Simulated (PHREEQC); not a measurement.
PHREEQC input (ion-association model, phreeqc.dat):

```
SOLUTION 1
  temp 25
  units mg/L
  pH 2.88
  pe 9.9
  Na 165
  K 2.45
  Ca 134
  Mg 92.8
  Cl 510
  S(6) 841 as SO4
  Mn(2) 6.98
END
```

Output (species under 1e-10 mol/kgw left out):

```
Initial solution 1.

-----------------------------Solution composition------------------------------

	Elements           Molality       Moles

	Ca                3.349e-03   3.349e-03
	Cl                1.441e-02   1.441e-02
	K                 6.277e-05   6.277e-05
	Mg                3.824e-03   3.824e-03
	Mn(2)             1.273e-04   1.273e-04
	Na                7.190e-03   7.190e-03
	S(6)              8.770e-03   8.770e-03

----------------------------Description of solution----------------------------

                                       pH  =   2.880
                                       pe  =   9.900
    Specific Conductance (µS/cm,  25°C)  = 3059
                        Density (g/cm³)  =   0.99852
                               Volume (L)  =   1.00324
                        Activity of water  =   0.999
                 Ionic strength (mol/kgw)  =   3.531e-02
                       Mass of water (kg)  =   1.000e+00
                 Total alkalinity (eq/kg)  =  -2.015e-03
                       Temperature (°C)  =  25.00
                  Electrical balance (eq)  =  -8.083e-03
 Percent error, 100*(Cat-|An|)/(Cat+|An|)  = -17.14
                               Iterations  =   4
                                  Total H  = 1.110144e+02
                                  Total O  = 5.554130e+01

----------------------------Distribution of species----------------------------

                                               Log       Log       Log    mole V
   Species          Molality    Activity  Molality  Activity     Gamma  cm³/mol

   H+              1.519e-03   1.318e-03    -2.818    -2.880    -0.062      0.00
   H2O             5.551e+01   9.994e-01     1.744    -0.000     0.000     18.07
Ca            3.349e-03
   Ca+2            2.587e-03   1.336e-03    -2.587    -2.874    -0.287    -17.70
   CaSO4           7.540e-04   7.601e-04    -3.123    -3.119     0.004      7.50
   CaHSO4+         7.833e-06   6.587e-06    -5.106    -5.181    -0.075     (0)
Cl            1.441e-02
   Cl-             1.441e-02   1.205e-02    -1.841    -1.919    -0.078     18.22
   MnCl+           2.926e-06   2.472e-06    -5.534    -5.607    -0.073     -2.98
   MnCl2           1.289e-08   1.300e-08    -7.890    -7.886     0.004     85.89
K             6.277e-05
   K+              6.141e-05   5.128e-05    -4.212    -4.290    -0.078      9.14
   KSO4-           1.360e-06   1.153e-06    -5.866    -5.938    -0.072     34.25
Mg            3.824e-03
   Mg+2            2.748e-03   1.445e-03    -2.561    -2.840    -0.279    -21.39
   MgSO4           1.075e-03   1.084e-03    -2.968    -2.965     0.004      5.84
Mn(2)         1.273e-04
   Mn+2            9.591e-05   5.036e-05    -4.018    -4.298    -0.280    -18.99
   MnSO4           2.843e-05   2.866e-05    -4.546    -4.543     0.004     22.54
   MnCl+           2.926e-06   2.472e-06    -5.534    -5.607    -0.073     -2.98
   MnCl2           1.289e-08   1.300e-08    -7.890    -7.886     0.004     85.89
Na            7.190e-03
   Na+             7.077e-03   5.973e-03    -2.150    -2.224    -0.074     -1.26
   NaSO4-          1.130e-04   9.579e-05    -3.947    -4.019    -0.072     15.12
S(6)          8.770e-03
   SO4-2           6.302e-03   3.200e-03    -2.201    -2.495    -0.294     15.10
   MgSO4           1.075e-03   1.084e-03    -2.968    -2.965     0.004      5.84
   CaSO4           7.540e-04   7.601e-04    -3.123    -3.119     0.004      7.50
   HSO4-           4.877e-04   4.101e-04    -3.312    -3.387    -0.075     40.42
   NaSO4-          1.130e-04   9.579e-05    -3.947    -4.019    -0.072     15.12
   MnSO4           2.843e-05   2.866e-05    -4.546    -4.543     0.004     22.54
   CaHSO4+         7.833e-06   6.587e-06    -5.106    -5.181    -0.075     (0)
   KSO4-           1.360e-06   1.153e-06    -5.866    -5.938    -0.072     34.25

------------------------------Saturation indices-------------------------------

  Phase               SI** log IAP   log K(298 K,   1 atm)

  Gypsum           -0.79     -5.37   -4.58  CaSO4:2H2O
  H2(g)           -25.61    -28.71   -3.10  H2
  H2O(g)           -1.50     -0.00    1.50  H2O
  Halite           -5.71     -4.14    1.57  NaCl
  Hausmannite     -31.08     29.95   61.03  Mn3O4
  Manganite       -11.10     14.24   25.34  MnOOH
  O2(g)           -32.07    -34.96   -2.89  O2
  Pyrochroite     -13.74      1.46   15.20  Mn(OH)2
  Pyrolusite      -14.36     27.02   41.38  MnO2:H2O
  Sylvite          -7.11     -6.21    0.90  KCl

**For a gas, SI = log10(fugacity). Fugacity = pressure * phi / 1 atm.
  For ideal gases, phi = 1.
```

No solid was allowed to form. Rows of some solids may be left out of the saturation table.
